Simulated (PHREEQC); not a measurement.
Dissolve 0.16 mol HCl and 6.2e-05 mol FeCl3 per kg of water at 25 °C. Closed to the air; pH follows from the charge balance.

Equilibrium calculation in PHREEQC: ion-association model, phreeqc.dat.

Question: Give the saturation index SI = log(IAP/K) of Goethite (FeOOH), Hematite (Fe2O3), before anything precipitates. Which could form?

Answer: Goethite -1.86; Hematite -1.71. All of them are undersaturated. (pH 0.89.)

A positive SI says that a solid can form, not how fast.
